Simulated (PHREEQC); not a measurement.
Ca(OH)2 is added in steps, without added water, to 1 kg of water holding 0.22 mol HNO3, 0.0015 mol Al(NO3)3 and 0.02 mol CuSO4, at 25 °C. Oxygen is held at 0.21 atm. The system is closed to CO2. Only these solids could form: Gypsum, Portlandite, Boehmite, Cu(OH)2, Brochantite, Antlerite, Cu2(OH)3NO3, Basaluminite, Chalcanthite.

Base run: PHREEQC, ion-association model, wateq4f.dat. Each further column changes one thing. The table gives pH.

```tsv
Ca(OH)2 added (mol)	base	diluted 5-fold with water	HNO3 left out	no solid may form
0	0.79	___	4.22	0.79
0.045	1.04	12.34	12.41	1.04
0.09	1.57	12.34	12.41	1.58
0.135	11.25	12.34	12.41	___
0.18	12.14	12.34	12.41	12.52
0.225	12.14	12.34	12.41	___
0.27	12.14	12.34	12.41	12.97
0.315	12.14	12.34	12.41	___
0.36	12.14	12.34	12.41	13.19
0.405	12.14	12.34	12.41	___
0.45	12.14	12.34	12.41	___
```

Question: Some entries are withheld; supply them.

Answer: 
- 0, diluted 5-fold with water: 1.45
- 0.135, no solid may form: 11.21
- 0.225, no solid may form: 12.80
- 0.315, no solid may form: 13.09
- 0.405, no solid may form: 13.26
- 0.45, no solid may form: 13.33

The database's constant for dissolved Cu(OH)2 is higher than later reviews accept. In at least one series the solution becomes supersaturated in solids that the run did not let form, among them Gypsum, Portlandite, Boehmite, Cu(OH)2, Brochantite. The ionic strength passes 0.7 mol/kgw, the rough limit of the ion-association models, in part of: no solid may form.
